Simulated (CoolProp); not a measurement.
The fluid at 348.8 K and 0.314 MPa is compressed adiabatically to 0.985 MPa with isentropic efficiency 0.75. The same conditions are run with several fluids, on thermodynamics alone (safety and materials aside).

Values from CoolProp's reference Helmholtz-energy equation of state of each fluid (R1234ze(Z): Akasaka 2019; propane: Lemmon 2009; cis-2-butene: Lemmon 2005; c-C4F8 (RC318): Platzer 1990; CHF3 (R23): Penoncello 2003). The equations of Platzer and Polt are older, rougher fits.

```csv
fluid,work (kJ/kg),final temperature (K),final density (kg/m³)
R1234ze(Z),[?],[?],40.0
propane,101,403.5,[?]
cis-2-butene,76.1,400.3,18.8
c-C4F8 (RC318),20.6,378.2,[?]
CHF3 (R23),[?],[?],19.7
```

Question: Complete the blanks.

Answer: 
- R1234ze(Z), work (kJ/kg): 36.4
- R1234ze(Z), final temperature (K): 396.0
- propane, final density (kg/m³): 13.8
- c-C4F8 (RC318), final density (kg/m³): 73.2
- CHF3 (R23), work (kJ/kg): 67.5
- CHF3 (R23), final temperature (K): 430.0
